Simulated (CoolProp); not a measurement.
The fluid at 298.15 K and 0.0891 MPa flows at 1.4 m/s in a round tube of 12.7 mm bore and 15 µm roughness, fully developed (64/Re and Nu = 3.66 if laminar; Colebrook and Gnielinski if turbulent). The same conditions are run with several fluids, on thermodynamics alone (safety and materials aside).

Model: reference Helmholtz-energy equation of state of each fluid (n-butane: Bücker 2006; C2F6 (R116): Lemmon 2006; R1234yf: Lemmon 2022; nitrogen: Span 2000), in CoolProp.

Rank n-butane, C2F6 (R116), R1234yf, nitrogen by Reynolds number, highest first.

C2F6 (R116) (6300), R1234yf (6000), n-butane (5150), nitrogen (1010)

| fluid | Darcy friction factor | pressure drop (Pa/m) | heat-transfer coefficient (W/(m² K)) | mass flow (kg/h) |
|---|---|---|---|---|
| n-butane | 0.0384 | 6.36 | 23.3 | 1.37 |
| C2F6 (R116) | 0.0364 | 14.1 | 24.7 | 3.20 |
| R1234yf | 0.0369 | 11.9 | 22.9 | 2.67 |
| nitrogen | 0.0636 | 4.95 | 7.44 | 0.643 |

Transport values come from each fluid's own correlations; those of C2F6 (R116), R1234yf are estimates that may be off by 10 % or more.
